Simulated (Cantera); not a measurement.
Input (Python, Cantera) and output of one run.

```python
import numpy as np
import cantera as ct

gas_names = """
    F FO FO2 F2 F2O FS2F,fluorodisu N NF NF2 NF3 NO NO2 NO3 N2 N2O O O2 O3 S SF SF2 SF3 SF4 SF5 SF6 SN
    SO SOF2 SO2 SO2F2 SO3 S2 S2F2,thiothiony S2O S8
""".split()
cond_names = """
    S(cr1) S(cr2) S(L)
""".split()


# ... load() reads the species with a 1 bar reference pressure and builds the phases ...
atoms = {
    'NF3': {'N': 1, 'F': 3},
    'SO2': {'S': 1, 'O': 2},
    'O2': {'O': 2},
}
top_T = {}  # K; cautious upper limits of use, not melting points


# ... equilibrate(T, P, feed) seeds the gas with the atoms and calls Mixture.equilibrate('TP', solver="vcs", rtol=1e-11, max_steps=5000) ...
results = []
feed = {'NF3': 1, 'SO2': 0.032, 'O2': 2.3}  # mol
T = 3325  # K
P = 19000  # Pa
mix = equilibrate(T, P, feed)
results.append((T, P, feed, dict(zip(mix.species_names, mix.species_moles))))
x = sorted(zip(gas.X, gas.species_names), reverse=True)
print(f"T = {T:g} K  P = {P:g} Pa  gas = {mix.phase_moles(0):.4g} mol")
print("   x: " + "  ".join(f"{s} {v:.3e}" for v, s in x if v > 1e-05))
print("   condensed (mol): " + ("  ".join(f"{mix.phase(i).name} {mix.phase_moles(i):.4g}"
      for i in range(1, mix.n_phases) if mix.phase_moles(i) > 1e-12) or "none"))
```

Output:

```
T = 3325 K  P = 19000 Pa  gas = 6.872 mol
   x: F 4.365e-01  O 2.995e-01  O2 1.776e-01  N2 6.382e-02  NO 1.783e-02  SO 2.197e-03  SO2 1.979e-03  S 4.654e-04  FO 7.082e-05  N 5.355e-05  SF 1.400e-05
   condensed (mol): none
```

Cantera equilibrium calculation (NASA polynomials, part measured and part estimated; ideal gas, pure solids and liquids).
